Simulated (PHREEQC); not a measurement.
PHREEQC input (ion-association model, phreeqc.dat):

```
SOLUTION 1
  temp 75
  units mol/kgw
  pH 7 charge
  Cl 0.15
  S(6) 0.00018
  Na 0.00036
  Br 0.00096
  K 0.00096
END
```

Output (species under 1e-08 mol/kgw left out):

```
Initial solution 1.

-----------------------------Solution composition------------------------------

	Elements           Molality       Moles

	Br                9.600e-04   9.600e-04
	Cl                1.500e-01   1.500e-01
	K                 9.600e-04   9.600e-04
	Na                3.600e-04   3.600e-04
	S(6)              1.800e-04   1.800e-04

----------------------------Description of solution----------------------------

                                       pH  =   0.925      Charge balance
                                       pe  =   4.000
    Specific Conductance (µS/cm,  75°C)  = 119408
                        Density (g/cm³)  =   0.97768
                               Volume (L)  =   1.02857
                        Activity of water  =   0.995
                 Ionic strength (mol/kgw)  =   1.512e-01
                       Mass of water (kg)  =   1.000e+00
                 Total alkalinity (eq/kg)  =  -1.500e-01
                       Temperature (°C)  =  75.00
                  Electrical balance (eq)  =  -5.625e-13
 Percent error, 100*(Cat-|An|)/(Cat+|An|)  =  -0.00
                               Iterations  =   9
                                  Total H  = 1.111624e+02
                                  Total O  = 5.550694e+01

----------------------------Distribution of species----------------------------

                                               Log       Log       Log    mole V
   Species          Molality    Activity  Molality  Activity     Gamma  cm³/mol

   H+              1.498e-01   1.188e-01    -0.824    -0.925    -0.101      0.00
   H2O             5.551e+01   9.949e-01     1.744    -0.002     0.000     18.48
Br            9.600e-04
   Br-             9.600e-04   6.680e-04    -3.018    -3.175    -0.158     25.33
Cl            1.500e-01
   Cl-             1.500e-01   1.071e-01    -0.824    -0.970    -0.146     18.09
K             9.600e-04
   K+              9.600e-04   6.825e-04    -3.018    -3.166    -0.148     10.28
   KSO4-           4.139e-08   3.079e-08    -7.383    -7.512    -0.128     34.54
Na            3.600e-04
   Na+             3.600e-04   2.665e-04    -3.444    -3.574    -0.131      0.45
S(6)          1.800e-04
   HSO4-           1.695e-04   1.249e-04    -3.771    -3.903    -0.132     41.85
   SO4-2           1.046e-05   3.042e-06    -4.981    -5.517    -0.536     17.51
   KSO4-           4.139e-08   3.079e-08    -7.383    -7.512    -0.128     34.54

------------------------------Saturation indices-------------------------------

  Phase               SI** log IAP   log K(348 K,   1 atm)

  H2(g)           -10.05    -13.19   -3.13  H2
  H2O(g)           -0.43     -0.00    0.42  H2O
  Halite           -6.15     -4.54    1.60  NaCl
  O2(g)           -49.10    -52.20   -3.10  O2
  Sylvite          -5.25     -4.14    1.11  KCl

**For a gas, SI = log10(fugacity). Fugacity = pressure * phi / 1 atm.
  For ideal gases, phi = 1.
```

Precipitation was switched off in this run. Complexes and solids missing from the database can't appear. Constants without temperature data keep their 25 °C values here. Rows of some solids may be left out of the saturation table. The pe isn't typed and stays at its default of 4, so the indices of metals, sulfur and redox gases mean little. Solids whose constants lack an enthalpy keep their 25 °C log K in the table.
